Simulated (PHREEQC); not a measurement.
Part of a PHREEQC output (ion-association model, phreeqc.dat) (species under 1e-09 mol/kgw left out):

```
Initial solution 1.

-----------------------------Solution composition------------------------------

	Elements           Molality       Moles

	C(4)              1.900e-03   1.900e-03
	K                 3.800e-03   3.800e-03
	Na                2.400e-03   2.400e-03
	Si                2.100e-05   2.100e-05

----------------------------Description of solution----------------------------

                                       pH  =  11.352      Charge balance
                                       pe  =   4.000
    Specific Conductance (µS/cm,  25°C)  = 1061
                        Density (g/cm³)  =   0.99739
                               Volume (L)  =   1.00298
                        Activity of water  =   1.000
                 Ionic strength (mol/kgw)  =   7.870e-03
                       Mass of water (kg)  =   1.000e+00
                 Total alkalinity (eq/kg)  =   6.200e-03
                       Total CO2 (mol/kg)  =   1.900e-03
                       Temperature (°C)  =  25.00
                  Electrical balance (eq)  =  -1.582e-13
 Percent error, 100*(Cat-|An|)/(Cat+|An|)  =  -0.00
                               Iterations  =   8
                                  Total H  = 1.110151e+02
                                  Total O  = 5.551450e+01

----------------------------Distribution of species----------------------------

                                               Log       Log       Log    mole V
   Species          Molality    Activity  Molality  Activity     Gamma  cm³/mol

   OH-             2.504e-03   2.278e-03    -2.601    -2.642    -0.041     -4.05
   H2O             5.551e+01   9.998e-01     1.744    -0.000     0.000     18.07
C(4)          1.900e-03
   CO3-2           1.723e-03   1.202e-03    -2.764    -2.920    -0.156     -5.05
   HCO3-           1.246e-04   1.138e-04    -3.905    -3.944    -0.039     24.75
   NaCO3-          5.260e-05   4.793e-05    -4.279    -4.319    -0.040     -0.94
   NaHCO3          1.369e-07   1.371e-07    -6.864    -6.863     0.001      1.80
   CO2             1.135e-09   1.137e-09    -8.945    -8.944     0.001     34.43
K             3.800e-03
   K+              3.800e-03   3.458e-03    -2.420    -2.461    -0.041      9.06
Na            2.400e-03
   Na+             2.347e-03   2.142e-03    -2.629    -2.669    -0.040     -1.40
   NaCO3-          5.260e-05   4.793e-05    -4.279    -4.319    -0.040     -0.94
   NaHCO3          1.369e-07   1.371e-07    -6.864    -6.863     0.001      1.80
Si            2.100e-05
   H3SiO4-         2.005e-05   1.826e-05    -4.698    -4.738    -0.041     28.03
   H4SiO4          5.493e-07   5.503e-07    -6.260    -6.259     0.001     52.08
   H2SiO4-2        4.009e-07   2.797e-07    -6.397    -6.553    -0.156     (0)

------------------------------Saturation indices-------------------------------

  Phase               SI** log IAP   log K(298 K,   1 atm)

  Chalcedony       -2.71     -6.26   -3.55  SiO2
  CO2(g)           -7.48     -8.94   -1.47  CO2
  H2(g)           -30.75    -33.85   -3.10  H2
  H2O(g)           -1.50     -0.00    1.50  H2O
  O2(g)           -21.78    -24.67   -2.89  O2
  Quartz           -2.28     -6.26   -3.98  SiO2
  SiO2(a)          -3.55     -6.26   -2.71  SiO2

**For a gas, SI = log10(fugacity). Fugacity = pressure * phi / 1 atm.
  For ideal gases, phi = 1.
```

Q: What share of the C does its main species hold, and what mean charge does dissolved C carry?

A: CO3-2 holds 91 % of the C; over all its species the charge per C is -1.91.

Precipitation was switched off in this run. Species that the database lacks are ignored. Rows of some solids may be left out of the saturation table. The pe isn't typed and stays at its default of 4, so the indices of metals, sulfur and redox gases mean little.
